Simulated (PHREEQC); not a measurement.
Part of a PHREEQC output (ion-association model, wateq4f.dat) (species under 1e-09 mol/kgw left out):

```
Initial solution 1.

-----------------------------Solution composition------------------------------

	Elements           Molality       Moles

	B                 7.100e-03   7.100e-03
	F                 2.840e-02   2.840e-02

----------------------------Description of solution----------------------------

                                       pH  =   2.224      Charge balance
                                       pe  =   4.000
                        Activity of water  =   1.000
                 Ionic strength (mol/kgw)  =   6.442e-03
                       Mass of water (kg)  =   1.000e+00
                 Total alkalinity (eq/kg)  =  -2.840e-02
                       Temperature (°C)  =  25.00
                  Electrical balance (eq)  =   6.782e-13
 Percent error, 100*(Cat-|An|)/(Cat+|An|)  =   0.00
                               Iterations  =   9
                                  Total H  = 1.110284e+02
                                  Total O  = 5.551065e+01

----------------------------Distribution of species----------------------------

                                               Log       Log       Log    mole V
   Species          Molality    Activity  Molality  Activity     Gamma  cm³/mol

   H+              6.442e-03   5.970e-03    -2.191    -2.224    -0.033      0.00
   H2O             5.551e+01   9.997e-01     1.744    -0.000     0.000     18.07
B             7.100e-03
   BF4-            5.323e-03   4.872e-03    -2.274    -2.312    -0.038     (0)
   H3BO3           1.273e-03   1.275e-03    -2.895    -2.894     0.001     (0)
   BF3OH-          3.950e-04   3.615e-04    -3.403    -3.442    -0.038     (0)
   BF2(OH)2-       1.089e-04   9.968e-05    -3.963    -4.001    -0.038     (0)
   BF(OH)3-        3.072e-07   2.812e-07    -6.513    -6.551    -0.038     (0)
F             2.840e-02
   BF4-            5.323e-03   4.872e-03    -2.274    -2.312    -0.038     (0)
   HF              4.952e-03   4.959e-03    -2.305    -2.305     0.001     (0)
   F-              6.039e-04   5.540e-04    -3.219    -3.257    -0.037     (0)
   BF3OH-          3.950e-04   3.615e-04    -3.403    -3.442    -0.038     (0)
   BF2(OH)2-       1.089e-04   9.968e-05    -3.963    -4.001    -0.038     (0)
   H2F2            6.400e-05   6.410e-05    -4.194    -4.193     0.001     (0)
   HF2-            1.149e-05   1.054e-05    -4.940    -4.977    -0.037     (0)
   BF(OH)3-        3.072e-07   2.812e-07    -6.513    -6.551    -0.038     (0)

------------------------------Saturation indices-------------------------------

  Phase               SI** log IAP   log K(298 K,   1 atm)

  H2(g)           -12.45    -15.60   -3.15  H2
  H2O(g)           -1.51     -0.00    1.51  H2O
  O2(g)           -58.29    -61.18   -2.89  O2

**For a gas, SI = log10(fugacity). Fugacity = pressure * phi / 1 atm.
  For ideal gases, phi = 1.
```

Q: What share of the B does its main species hold, and what mean charge does dissolved B carry?

A: BF4- holds 75 % of the B; over all its species the charge per B is -0.82.

This is a speciation only: nothing precipitates in the calculation. Complexes and solids missing from the database can't appear. Real BF4- forms and hydrolyses slowly; the run takes it at equilibrium. Rows of some solids may be left out of the saturation table. The pe isn't typed and stays at its default of 4, so the indices of metals, sulfur and redox gases mean little.
